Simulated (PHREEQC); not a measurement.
**Sulfide liquor**

Consider water at 39 °C with 0.00053 mol H2S, 0.2 mol NaHCO3 and 0.012 mol NaAsO2 per kg of water. Closed to the air; pH follows from the charge balance.

The numbers come from PHREEQC with the ion-association model, wateq4f.dat.

Give the saturation index SI = log(IAP/K) of Natron (Na2CO3:10H2O), Orpiment (As2S3), before anything precipitates. Which could form?

Natron -3.89; Orpiment -1.61. All of them are undersaturated. (pH 8.15.)

Constants without temperature data keep their 25 °C values here.

A positive SI says that a solid can form, not how fast.
